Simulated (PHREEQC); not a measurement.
PHREEQC input (ion-association model, wateq4f.dat):

```
SOLUTION_SPECIES
  PO4-3 + 3H+ = H3PO4  # constants of phreeqc.dat
    -log_k 21.721
    -delta_h -10.1 kJ
SOLUTION 1
  temp 25
  units mol/kgw
  pH 7 charge
  F 0.021
  P 0.21
  K 0.42
  Cl 0.00046
  Na 0.00046
END
```

Output:

```
Initial solution 1.

-----------------------------Solution composition------------------------------

	Elements           Molality       Moles

	Cl                4.600e-04   4.600e-04
	F                 2.100e-02   2.100e-02
	K                 4.200e-01   4.200e-01
	Na                4.600e-04   4.600e-04
	P                 2.100e-01   2.100e-01

----------------------------Description of solution----------------------------

                                       pH  =   7.580      Charge balance
                                       pe  =   4.000
                        Activity of water  =   0.989
                 Ionic strength (mol/kgw)  =   5.608e-01
                       Mass of water (kg)  =   1.000e+00
                 Total alkalinity (eq/kg)  =   1.890e-01
                       Temperature (°C)  =  25.00
                  Electrical balance (eq)  =   1.095e-10
 Percent error, 100*(Cat-|An|)/(Cat+|An|)  =   0.00
                               Iterations  =   9
                                  Total H  = 1.112434e+02
                                  Total O  = 5.634622e+01

----------------------------Distribution of species----------------------------

                                               Log       Log       Log    mole V
   Species          Molality    Activity  Molality  Activity     Gamma  cm³/mol

   OH-             6.037e-07   3.763e-07    -6.219    -6.424    -0.205     (0)
   H+              3.460e-08   2.632e-08    -7.461    -7.580    -0.119      0.00
   H2O             5.551e+01   9.893e-01     1.744    -0.005     0.000     18.07
Cl            4.600e-04
   Cl-             4.600e-04   2.924e-04    -3.337    -3.534    -0.197     (0)
F             2.100e-02
   F-              2.100e-02   1.309e-02    -1.678    -1.883    -0.205     (0)
   NaF             2.007e-06   2.284e-06    -5.697    -5.641     0.056     (0)
   HF              4.541e-07   5.166e-07    -6.343    -6.287     0.056     (0)
   HF2-            4.162e-08   2.595e-08    -7.381    -7.586    -0.205     (0)
   H2F2            6.113e-13   6.956e-13   -12.214   -12.158     0.056     (0)
H(0)          8.618e-27
   H2              4.309e-27   4.903e-27   -26.366   -26.310     0.056     (0)
K             4.200e-01
   K+              3.957e-01   2.515e-01    -0.403    -0.599    -0.197     (0)
   KHPO4-          2.432e-02   1.667e-02    -1.614    -1.778    -0.164     (0)
Na            4.600e-04
   Na+             4.287e-04   3.032e-04    -3.368    -3.518    -0.150     (0)
   NaHPO4-         2.931e-05   2.009e-05    -4.533    -4.697    -0.164     (0)
   NaF             2.007e-06   2.284e-06    -5.697    -5.641     0.056     (0)
O(0)          2.983e-40
   O2              1.492e-40   1.697e-40   -39.826   -39.770     0.056     (0)
P             2.100e-01
   HPO4-2          1.646e-01   3.399e-02    -0.784    -1.469    -0.685     (0)
   KHPO4-          2.432e-02   1.667e-02    -1.614    -1.778    -0.164     (0)
   H2PO4-          2.102e-02   1.441e-02    -1.677    -1.841    -0.164     (0)
   NaHPO4-         2.931e-05   2.009e-05    -4.533    -4.697    -0.164     (0)
   PO4-3           2.026e-05   5.823e-07    -4.693    -6.235    -1.541     (0)
   H3PO4           4.906e-08   5.583e-08    -7.309    -7.253     0.056     (0)

------------------------------Saturation indices-------------------------------

  Phase               SI** log IAP   log K(298 K,   1 atm)

  H2(g)           -23.16    -26.31   -3.15  H2
  H2O(g)           -1.51     -0.00    1.51  H2O
  Halite           -8.63     -7.05    1.58  NaCl
  O2(g)           -36.88    -39.77   -2.89  O2

**For a gas, SI = log10(fugacity). Fugacity = pressure * phi / 1 atm.
  For ideal gases, phi = 1.
```

This is a speciation only: nothing precipitates in the calculation. H3PO4, which wateq4f.dat lacks, is added to it with the constant of phreeqc.dat. Rows of some solids may be left out of the saturation table. The pe isn't typed and stays at its default of 4, so the indices of metals, sulfur and redox gases mean little.
